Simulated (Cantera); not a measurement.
Cantera run:

```python
import numpy as np
import cantera as ct

gas_names = """
    C CCL CCL2 CCL3 CCL4 CH CHCL CHCL3 CH2 CH2CL2 CH3 CH3CL CH4 C2 C2CL2 C2CL4 C2CL6 C2H C2HCL
    C2H2,acetylene C2H2,vinylidene C2H3,vinyl C2H4 C2H5 C2H6 C3 C3H3,propargyl C3H4,allene C3H4,propyne
    C3H4,cyclo- C3H5,allyl C3H6,propylene C3H6,cyclo- C3H7,n-propyl C3H7,i-propyl C3H8 C4 C4H2
    C4H4,1,3-cyclo- C4H6,butadiene C4H6,2-butyne C4H6,cyclo- C4H8,1-butene C4H8,cis2-buten
    C4H8,tr2-butene C4H8,isobutene C4H8,cyclo- C4H9,n-butyl C4H9,i-butyl C4H9,s-butyl C4H9,t-butyl
    C4H10,isobutane C4H10,n-butane C5 C5H6,1,3cyclo- C5H8,cyclo- C5H10,1-pentene C5H10,cyclo-
    C5H11,pentyl C5H11,t-pentyl C5H12,n-pentane C5H12,i-pentane CH3C(CH3)2CH3 C6H2 C6H5,phenyl C6H6
    C6H10,cyclo- C6H12,1-hexene C6H12,cyclo- C6H13,n-hexyl C7H7,benzyl C7H8 C7H14,1-heptene
    C7H15,n-heptyl C7H16,n-heptane C8H8,styrene C8H10,ethylbenz C8H16,1-octene C8H17,n-octyl
    C8H18,isooctane C8H18,n-octane C9H19,n-nonyl C10H8,naphthale C10H21,n-decyl C12H9,o-bipheny
    C12H10,bipheny CL CL2 H HCL H2
""".split()
cond_names = """
    C(gr) C6H6(L) C7H8(L) C8H18(L),n-octa
""".split()


def load(file, names, dense=False):
    # The tables refer to 1 bar. Condensed volumes are neglected.
    table = {s.name: s for s in ct.Species.list_from_file(file)}
    out = []
    for n in names:
        d = dict(table[n].input_data)
        d["thermo"] = dict(d["thermo"], **{"reference-pressure": 1e5})
        if dense:
            d["equation-of-state"] = {"model": "constant-volume", "density": "1e6 g/cm^3"}
        out.append(ct.Species.from_dict(d))
    return out


gas = ct.Solution(thermo="ideal-gas", species=load("nasa_gas.yaml", gas_names))
cond = {s.name: ct.Solution(thermo="fixed-stoichiometry", species=[s], name=s.name)
        for s in load("nasa_condensed.yaml", cond_names, dense=True)}
atoms = {
    'CH3Cl': {'C': 1, 'H': 3, 'CL': 1},
    'HCl': {'H': 1, 'CL': 1},
    'H2': {'H': 2},
}
top_T = {'C(gr)': 4500}  # K; cautious upper limits of use, not melting points


def equilibrate(T, P, feed):
    n = {}
    for name, mol in feed.items():
        for a, k in atoms[name].items():
            n[a] = n.get(a, 0.0) + k * mol
    gas.TPX = T, P, n
    mass = sum(n.values()) * gas.mean_molecular_weight
    gas.equilibrate("TP")
    valid = [c for c in cond.values() if c.min_temp <= T <= top_T.get(c.name, c.max_temp)]
    mix = ct.Mixture([(gas, mass / gas.mean_molecular_weight)] + [(c, 0.0) for c in valid])
    mix.T, mix.P = T, P
    mix.equilibrate("TP", solver="vcs", rtol=1e-11, max_steps=5000)
    return mix


results = []
feed = {'CH3Cl': 1, 'HCl': 0.12, 'H2': 12}  # mol
P = 3200  # Pa
for T in [973, 1073, 1173, 1273, 1373, 1473, 1573, 1673, 1773, 1873, 1973, 2073]:
    mix = equilibrate(T, P, feed)
    results.append((T, P, feed, dict(zip(mix.species_names, mix.species_moles))))
    x = sorted(zip(gas.X, gas.species_names), reverse=True)
    print(f"T = {T:g} K  P = {P:g} Pa  gas = {mix.phase_moles(0):.4g} mol")
    print("   x: " + "  ".join(f"{s} {v:.3e}" for v, s in x if v > 0.0001))
    print("   condensed (mol): " + ("  ".join(f"{mix.phase(i).name} {mix.phase_moles(i):.4g}"
          for i in range(1, mix.n_phases) if mix.phase_moles(i) > 1e-12) or "none"))
```

Result:

```
T = 973 K  P = 3200 Pa  gas = 14.07 mol
   x: H2 9.169e-01  HCL 7.959e-02  CH4 3.458e-03
   condensed (mol): C(gr) 0.9513
T = 1073 K  P = 3200 Pa  gas = 14.1 mol
   x: H2 9.193e-01  HCL 7.942e-02  CH4 1.243e-03
   condensed (mol): C(gr) 0.9825
T = 1173 K  P = 3200 Pa  gas = 14.11 mol
   x: H2 9.201e-01  HCL 7.936e-02  CH4 5.270e-04
   condensed (mol): C(gr) 0.9926
T = 1273 K  P = 3200 Pa  gas = 14.12 mol
   x: H2 9.204e-01  HCL 7.934e-02  CH4 2.546e-04
   condensed (mol): C(gr) 0.9964
T = 1373 K  P = 3200 Pa  gas = 14.12 mol
   x: H2 9.205e-01  HCL 7.933e-02  CH4 1.365e-04
   condensed (mol): C(gr) 0.998
T = 1473 K  P = 3200 Pa  gas = 14.12 mol
   x: H2 9.205e-01  HCL 7.932e-02
   condensed (mol): C(gr) 0.9987
T = 1573 K  P = 3200 Pa  gas = 14.12 mol
   x: H2 9.204e-01  HCL 7.930e-02  H 2.181e-04
   condensed (mol): C(gr) 0.9988
T = 1673 K  P = 3200 Pa  gas = 14.12 mol
   x: H2 9.200e-01  HCL 7.926e-02  H 6.106e-04
   condensed (mol): C(gr) 0.998
T = 1773 K  P = 3200 Pa  gas = 14.13 mol
   x: H2 9.191e-01  HCL 7.916e-02  H 1.525e-03  C2H2,acetylene 1.287e-04  CL 1.009e-04
   condensed (mol): C(gr) 0.996
T = 1873 K  P = 3200 Pa  gas = 14.15 mol
   x: H2 9.171e-01  HCL 7.895e-02  H 3.455e-03  C2H2,acetylene 2.862e-04  CL 2.253e-04
   condensed (mol): C(gr) 0.9916
T = 1973 K  P = 3200 Pa  gas = 14.17 mol
   x: H2 9.132e-01  HCL 7.855e-02  H 7.208e-03  C2H2,acetylene 5.850e-04  CL 4.634e-04
   condensed (mol): C(gr) 0.9832
T = 2073 K  P = 3200 Pa  gas = 14.23 mol
   x: H2 9.062e-01  HCL 7.784e-02  H 1.400e-02  C2H2,acetylene 1.111e-03  CL 8.875e-04
   condensed (mol): C(gr) 0.9682
```

Method: chemical equilibrium by Gibbs-energy minimisation in Cantera with the NASA 1993 tables (ideal gas, pure condensed phases).
